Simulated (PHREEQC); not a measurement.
Synthetic water in mg/kgw, 25 °C, pH 2.46, pe 11.5:

```json
[
 {"constituent": "Na", "mg/kgw": "1300"},
 {"constituent": "K", "mg/kgw": "42.6"},
 {"constituent": "Ca", "mg/kgw": "179"},
 {"constituent": "Mg", "mg/kgw": "457"},
 {"constituent": "Cl", "mg/kgw": "476"},
 {"constituent": "S(6) as SO4", "mg/kgw": "4710"},
 {"constituent": "Pb", "mg/kgw": "4.63"}
]
```

Valence states are taken as typed.

Model: ion-association model, phreeqc.dat, run in PHREEQC.

### Question
Give the saturation index SI = log(IAP/K) of Gypsum (CaSO4:2H2O), Halite (NaCl), before anything precipitates. Which could form?

### Answer
Gypsum -0.41; Halite -4.95. All of them are undersaturated. (pH 2.46.)

A positive SI says that a solid can form, not how fast.
